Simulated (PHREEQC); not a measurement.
PHREEQC input (ion-association model, phreeqc.dat):

```
SOLUTION 1
  temp 25
  units mol/kgw
  pH 7 charge
  S(6) 0.063
  Na 0.06336
  P 0.00018
END
```

Output (species under 1e-08 mol/kgw left out):

```
Initial solution 1.

-----------------------------Solution composition------------------------------

	Elements           Molality       Moles

	Na                6.336e-02   6.336e-02
	P                 1.800e-04   1.800e-04
	S(6)              6.300e-02   6.300e-02

----------------------------Description of solution----------------------------

                                       pH  =   1.596      Charge balance
                                       pe  =   4.000
    Specific Conductance (µS/cm,  25°C)  = 15832
                        Density (g/cm³)  =   1.00289
                               Volume (L)  =   1.00469
                        Activity of water  =   0.997
                 Ionic strength (mol/kgw)  =   1.196e-01
                       Mass of water (kg)  =   1.000e+00
                 Total alkalinity (eq/kg)  =  -6.282e-02
                       Temperature (°C)  =  25.00
                  Electrical balance (eq)  =   3.342e-13
 Percent error, 100*(Cat-|An|)/(Cat+|An|)  =   0.00
                               Iterations  =  10
                                  Total H  = 1.110756e+02
                                  Total O  = 5.575894e+01

----------------------------Distribution of species----------------------------

                                               Log       Log       Log    mole V
   Species          Molality    Activity  Molality  Activity     Gamma  cm³/mol

   H+              3.097e-02   2.534e-02    -1.509    -1.596    -0.087      0.00
   H2O             5.551e+01   9.974e-01     1.744    -0.001     0.000     18.07
Na            6.336e-02
   Na+             6.037e-02   4.678e-02    -1.219    -1.330    -0.111     -1.06
   NaSO4-          2.994e-03   2.328e-03    -2.524    -2.633    -0.109     16.59
P             1.800e-04
   H3PO4           1.329e-04   1.366e-04    -3.876    -3.865     0.012     47.41
   H2PO4-          4.710e-05   3.662e-05    -4.327    -4.436    -0.109     33.64
S(6)          6.300e-02
   HSO4-           3.171e-02   2.446e-02    -1.499    -1.612    -0.113     40.56
   SO4-2           2.829e-02   9.929e-03    -1.548    -2.003    -0.455     15.70
   NaSO4-          2.994e-03   2.328e-03    -2.524    -2.633    -0.109     16.59

------------------------------Saturation indices-------------------------------

  Phase               SI** log IAP   log K(298 K,   1 atm)

  H2(g)           -11.24    -14.34   -3.10  H2
  H2O(g)           -1.50     -0.00    1.50  H2O
  O2(g)           -60.81    -63.70   -2.89  O2

**For a gas, SI = log10(fugacity). Fugacity = pressure * phi / 1 atm.
  For ideal gases, phi = 1.
```

This is a speciation only: nothing precipitates in the calculation. Rows of some solids may be left out of the saturation table. The pe isn't typed and stays at its default of 4, so the indices of metals, sulfur and redox gases mean little.
